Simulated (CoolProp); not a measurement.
The fluid at 330.74 K and 0.575 MPa (stagnation) flows isentropically through a choked orifice. The same conditions are run with several fluids, on thermodynamics alone (safety and materials aside).

The numbers come from the reference Helmholtz-energy equation of state of each fluid (R115: Lemmon 2016; R22: Kamei 1995; nitrogen: Span 2000; carbonyl sulfide: Lemmon 2006; CF3OCH3 (HFE-143m): Akasaka 2012) in CoolProp.

Problem. Rank R115, R22, nitrogen, carbonyl sulfide, CF3OCH3 (HFE-143m) by throat to inlet pressure ratio, highest first.

Solution. R115 (0.598), CF3OCH3 (HFE-143m) (0.595), R22 (0.574), carbonyl sulfide (0.557), nitrogen (0.528)

```
fluid               mass flux (kg/(m² s))  throat temperature (K)
------------------  ---------------------  ----------------------
R115                                 2750                   317.2
R22                                  2120                   303.9
nitrogen                             1260                   275.4
carbonyl sulfide                     1800                   293.5
CF3OCH3 (HFE-143m)                   2250                   314.0
```
